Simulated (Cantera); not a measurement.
**Adiabatic ignition**

An adiabatic, constant-volume homogeneous reactor starts with 5.17 % C₂H₄, 19.9 % O₂, 74.9 % N₂, equivalence ratio 0.78, at 1023 K and 5330 Torr.

Cantera simulation using GRI-Mech 3.0 (53 species, 325 reactions); the numbers are that mechanism's predictions, not measurements. GRI-Mech 3.0 was tuned for natural gas; its chemistry of ethylene as a main component is partial and can be far from experiment.

| t (s) | T (K) | P (bar) | x C₂H₄ | x O₂ | x CO₂ | x HO₂ | x CH₃ | x O | x C₂H₆ |
|---|---|---|---|---|---|---|---|---|---|
| 2.00e-6 | 1023 | 7.10 | 0.0517 | 0.199 | <1e-12 | <1e-12 | <1e-12 | <1e-12 | <1e-12 |
| 4.80e-6 | 1023 | 7.10 | 0.0517 | 0.199 | <1e-12 | <1e-12 | <1e-12 | <1e-12 | <1e-12 |
| 1.15e-5 | 1023 | 7.10 | 0.0517 | 0.199 | <1e-12 | <1e-12 | <1e-12 | <1e-12 | <1e-12 |
| 2.76e-5 | 1023 | 7.10 | 0.0517 | 0.199 | <1e-12 | <1e-12 | <1e-12 | <1e-12 | <1e-12 |
| 6.62e-5 | 1023 | 7.10 | 0.0517 | 0.199 | <1e-12 | <1e-12 | <1e-12 | <1e-12 | <1e-12 |
| 0.000159 | 1023 | 7.10 | 0.0517 | 0.199 | <1e-12 | <1e-12 | <1e-12 | <1e-12 | <1e-12 |
| 0.000381 | 1023 | 7.10 | 0.0517 | 0.199 | <1e-12 | <1e-12 | <1e-12 | <1e-12 | <1e-12 |
| 0.000913 | 1023 | 7.10 | 0.0517 | 0.199 | <1e-12 | 2.85e-12 | <1e-12 | <1e-12 | <1e-12 |
| 0.00219 | 1023 | 7.10 | 0.0517 | 0.199 | <1e-12 | 8.88e-12 | <1e-12 | <1e-12 | <1e-12 |
| 0.00525 | 1023 | 7.10 | 0.0517 | 0.199 | <1e-12 | 2.78e-11 | <1e-12 | <1e-12 | <1e-12 |
| 0.0126 | 1023 | 7.10 | 0.0517 | 0.199 | <1e-12 | 1.12e-10 | <1e-12 | <1e-12 | <1e-12 |
| 0.0302 | 1023 | 7.10 | 0.0517 | 0.199 | <1e-12 | 1.09e-9 | 2.15e-12 | <1e-12 | <1e-12 |
| 0.0725 | 2871 | 20.3 | <1e-12 | 0.0410 | 0.0831 | 1.98e-5 | <1e-12 | 0.00323 | <1e-12 |
| 0.174 | 2871 | 20.3 | <1e-12 | 0.0410 | 0.0831 | 1.98e-5 | <1e-12 | 0.00323 | <1e-12 |
| 0.417 | 2871 | 20.3 | <1e-12 | 0.0410 | 0.0831 | 1.98e-5 | <1e-12 | 0.00323 | <1e-12 |
| 1.00 | 2871 | 20.3 | <1e-12 | 0.0410 | 0.0831 | 1.98e-5 | <1e-12 | 0.00323 | <1e-12 |
x: mole fraction; the columns are a selection and need not sum to one.

| Quantity | Result |
|---|---|
| time of steepest temperature rise | 66.5 ms |
| temperature at 1.00 s | 2871 K |
| equilibrium temperature | 2871 K |
| x(C₂H₄) at 1.00 s | <1e-12 (gas-phase equilibrium <1e-12) |
| x(O₂) at 1.00 s | 0.0410 (gas-phase equilibrium 0.0410) |
| x(CO₂) at 1.00 s | 0.0831 (gas-phase equilibrium 0.0831) |
